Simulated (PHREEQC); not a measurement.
PHREEQC input (ion-association model, wateq4f.dat):

```
SOLUTION_SPECIES
  PO4-3 + 3H+ = H3PO4  # constants of phreeqc.dat
    -log_k 21.721
    -delta_h -10.1 kJ
SOLUTION 1
  temp 20
  units mmol/kgw
  pH 7 charge
  P 32
  Na 32
  S(6) 0.042
  Si 1
END
```

Output (species under 1e-10 mol/kgw left out):

```
Initial solution 1.

-----------------------------Solution composition------------------------------

	Elements           Molality       Moles

	Na                3.200e-02   3.200e-02
	P                 3.200e-02   3.200e-02
	S(6)              4.200e-05   4.200e-05
	Si                1.000e-03   1.000e-03

----------------------------Description of solution----------------------------

                                       pH  =   4.447      Charge balance
                                       pe  =   4.000
                        Activity of water  =   0.999
                 Ionic strength (mol/kgw)  =   3.216e-02
                       Mass of water (kg)  =   1.000e+00
                 Total alkalinity (eq/kg)  =  -8.400e-05
                       Temperature (°C)  =  20.00
                  Electrical balance (eq)  =   3.461e-11
 Percent error, 100*(Cat-|An|)/(Cat+|An|)  =   0.00
                               Iterations  =   9
                                  Total H  = 1.110805e+02
                                  Total O  = 5.563838e+01

----------------------------Distribution of species----------------------------

                                               Log       Log       Log    mole V
   Species          Molality    Activity  Molality  Activity     Gamma  cm³/mol

   H+              4.094e-05   3.571e-05    -4.388    -4.447    -0.059      0.00
   OH-             2.258e-10   1.899e-10    -9.646    -9.722    -0.075     (0)
   H2O             5.551e+01   9.989e-01     1.744    -0.000     0.000     18.05
Na            3.200e-02
   Na+             3.199e-02   2.717e-02    -1.495    -1.566    -0.071     (0)
   NaSO4-          3.133e-06   2.674e-06    -5.504    -5.573    -0.069     (0)
   NaHPO4-         2.844e-06   2.427e-06    -5.546    -5.615    -0.069     (0)
P             3.200e-02
   H2PO4-          3.178e-02   2.712e-02    -1.498    -1.567    -0.069     (0)
   H3PO4           1.332e-04   1.342e-04    -3.875    -3.872     0.003     (0)
   HPO4-2          8.739e-05   4.582e-05    -4.059    -4.339    -0.280     (0)
   NaHPO4-         2.844e-06   2.427e-06    -5.546    -5.615    -0.069     (0)
S(6)          4.200e-05
   SO4-2           3.879e-05   2.028e-05    -4.411    -4.693    -0.282     (0)
   NaSO4-          3.133e-06   2.674e-06    -5.504    -5.573    -0.069     (0)
   HSO4-           7.465e-08   6.328e-08    -7.127    -7.199    -0.072     (0)
Si            1.000e-03
   H4SiO4          1.000e-03   1.007e-03    -3.000    -2.997     0.003     (0)
   H3SiO4-         4.115e-09   3.475e-09    -8.386    -8.459    -0.073     (0)

------------------------------Saturation indices-------------------------------

  Phase               SI** log IAP   log K(293 K,   1 atm)

  Chalcedony        0.61     -3.00   -3.61  SiO2
  Cristobalite      0.66     -3.00   -3.66  SiO2
  H2(g)           -16.89    -20.02   -3.13  H2
  H2O(g)           -1.64     -0.00    1.64  H2O
  Mirabilite       -6.48     -7.83   -1.35  Na2SO4:10H2O
  O2(g)           -51.12    -53.98   -2.85  O2
  Quartz            1.06     -3.00   -4.06  SiO2
  Silicagel         0.08     -3.00   -3.07  SiO2
  SiO2(a)          -0.24     -3.00   -2.75  SiO2
  Thenardite       -7.65     -7.82   -0.17  Na2SO4

**For a gas, SI = log10(fugacity). Fugacity = pressure * phi / 1 atm.
  For ideal gases, phi = 1.
```

No solid was allowed to form. Saturation is exceeded, for instance for Quartz (slow to form), Chalcedony (slow to form); the values hold only as long as no solid forms. Complexes and solids missing from the database can't appear. H3PO4, which wateq4f.dat lacks, is added to it with the constant of phreeqc.dat. Rows of some solids may be left out of the saturation table. The pe isn't typed and stays at its default of 4, so the indices of metals, sulfur and redox gases mean little.
